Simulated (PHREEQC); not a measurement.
Part of a PHREEQC output (ion-association model, phreeqc.dat) (species under 1e-09 mol/kgw left out):

```
Initial solution 1.

-----------------------------Solution composition------------------------------

	Elements           Molality       Moles

	F                 2.180e-03   2.180e-03
	P                 1.400e-02   1.400e-02
	Tma               2.800e-04   2.800e-04

----------------------------Description of solution----------------------------

                                       pH  =   2.164      Charge balance
                                       pe  =   4.000
    Specific Conductance (µS/cm,  20°C)  = 2380
                        Density (g/cm³)  =   0.99906
                               Volume (L)  =   1.00238
                        Activity of water  =   1.000
                 Ionic strength (mol/kgw)  =   7.722e-03
                       Mass of water (kg)  =   1.000e+00
                 Total alkalinity (eq/kg)  =  -1.590e-02
                       Temperature (°C)  =  20.00
                  Electrical balance (eq)  =  -7.102e-12
 Percent error, 100*(Cat-|An|)/(Cat+|An|)  =  -0.00
                               Iterations  =   8
                                  Total H  = 1.110563e+02
                                  Total O  = 5.556222e+01

----------------------------Distribution of species----------------------------

                                               Log       Log       Log    mole V
   Species          Molality    Activity  Molality  Activity     Gamma  cm³/mol

   H+              7.442e-03   6.861e-03    -2.128    -2.164    -0.035      0.00
   H2O             5.551e+01   9.996e-01     1.744    -0.000     0.000     18.05
F             2.180e-03
   HF              1.949e-03   1.953e-03    -2.710    -2.709     0.001     12.26
   F-              2.277e-04   2.074e-04    -3.643    -3.683    -0.040     -1.33
   HF2-            1.633e-06   1.490e-06    -5.787    -5.827    -0.040     21.86
P             1.400e-02
   H2PO4-          7.492e-03   6.857e-03    -2.125    -2.164    -0.038     33.38
   H3PO4           6.508e-03   6.519e-03    -2.187    -2.186     0.001     47.12
   HPO4-2          8.626e-08   6.031e-08    -7.064    -7.220    -0.155      7.06
Tma           2.800e-04
   Tma+            2.800e-04   2.554e-04    -3.553    -3.593    -0.040     (0)

------------------------------Saturation indices-------------------------------

  Phase               SI** log IAP   log K(293 K,   1 atm)

  H2(g)           -12.37    -15.46   -3.09  H2
  H2O(g)           -1.63     -0.00    1.63  H2O
  O2(g)           -60.26    -63.11   -2.85  O2

**For a gas, SI = log10(fugacity). Fugacity = pressure * phi / 1 atm.
  For ideal gases, phi = 1.
```

Task: What share of the F does its main species hold, and what mean charge does dissolved F carry?

Result: HF holds 89 % of the F; over all its species the charge per F is -0.11.

Precipitation was switched off in this run. Species that the database lacks are ignored. (CH3)4N+ isn't in the database: it is added as a free cation with an ion size of 4 Å. Rows of some solids may be left out of the saturation table. The pe isn't typed and stays at its default of 4, so the indices of metals, sulfur and redox gases mean little.
